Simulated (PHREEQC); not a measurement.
PHREEQC input (ion-association model, phreeqc.dat):

```
SOLUTION 1
  temp 25
  units mol/kgw
  pH 7 charge
  Cl 0.328
  Cd 0.079
  B 0.0074
END
```

Output (species under 1e-12 mol/kgw left out):

```
Initial solution 1.

-----------------------------Solution composition------------------------------

	Elements           Molality       Moles

	B                 7.400e-03   7.400e-03
	Cd                7.900e-02   7.900e-02
	Cl                3.280e-01   3.280e-01

----------------------------Description of solution----------------------------

                                       pH  =   0.872      Charge balance
                                       pe  =   4.000
    Specific Conductance (µS/cm,  25°C)  = 60059
                        Density (g/cm³)  =   1.01259
                               Volume (L)  =   1.00844
                        Activity of water  =   0.992
                 Ionic strength (mol/kgw)  =   2.391e-01
                       Mass of water (kg)  =   1.000e+00
                 Total alkalinity (eq/kg)  =  -1.700e-01
                       Temperature (°C)  =  25.00
                  Electrical balance (eq)  =  -7.180e-16
 Percent error, 100*(Cat-|An|)/(Cat+|An|)  =  -0.00
                               Iterations  =  15
                                  Total H  = 1.112046e+02
                                  Total O  = 5.552842e+01

----------------------------Distribution of species----------------------------

                                               Log       Log       Log    mole V
   Species          Molality    Activity  Molality  Activity     Gamma  cm³/mol

   H+              1.700e-01   1.344e-01    -0.770    -0.872    -0.102      0.00
   H2O             5.551e+01   9.918e-01     1.744    -0.004     0.000     18.07
B             7.400e-03
   H3BO3           7.400e-03   7.819e-03    -2.131    -2.107     0.024     39.23
   H2BO3-          4.524e-11   3.347e-11   -10.344   -10.475    -0.131     (0)
Cd            7.900e-02
   CdCl+           4.655e-02   3.444e-02    -1.332    -1.463    -0.131      7.91
   CdCl2           2.179e-02   2.303e-02    -1.662    -1.638     0.024     23.14
   Cd+2            7.505e-03   2.248e-03    -2.125    -2.648    -0.524    -17.84
   CdCl3-          3.151e-03   2.331e-03    -2.502    -2.632    -0.131     69.75
   CdOHCl          9.932e-11   1.049e-10   -10.003    -9.979     0.024     (0)
   CdOH+           1.865e-12   1.379e-12   -11.729   -11.860    -0.131     (0)
Cl            3.280e-01
   Cl-             2.284e-01   1.604e-01    -0.641    -0.795    -0.153     18.50
   CdCl+           4.655e-02   3.444e-02    -1.332    -1.463    -0.131      7.91
   CdCl2           2.179e-02   2.303e-02    -1.662    -1.638     0.024     23.14
   CdCl3-          3.151e-03   2.331e-03    -2.502    -2.632    -0.131     69.75
   CdOHCl          9.932e-11   1.049e-10   -10.003    -9.979     0.024     (0)

------------------------------Saturation indices-------------------------------

  Phase               SI** log IAP   log K(298 K,   1 atm)

  Cd(OH)2         -14.56     -0.91   13.65  Cd(OH)2
  H2(g)            -9.79    -12.89   -3.10  H2
  H2O(g)           -1.51     -0.00    1.50  H2O
  O2(g)           -63.71    -66.60   -2.89  O2

**For a gas, SI = log10(fugacity). Fugacity = pressure * phi / 1 atm.
  For ideal gases, phi = 1.
```

Precipitation was switched off in this run. Complexes and solids missing from the database can't appear. Rows of some solids may be left out of the saturation table. The pe isn't typed and stays at its default of 4, so the indices of metals, sulfur and redox gases mean little. The printed conductance leaves out ions that have no diffusion coefficient in the database.
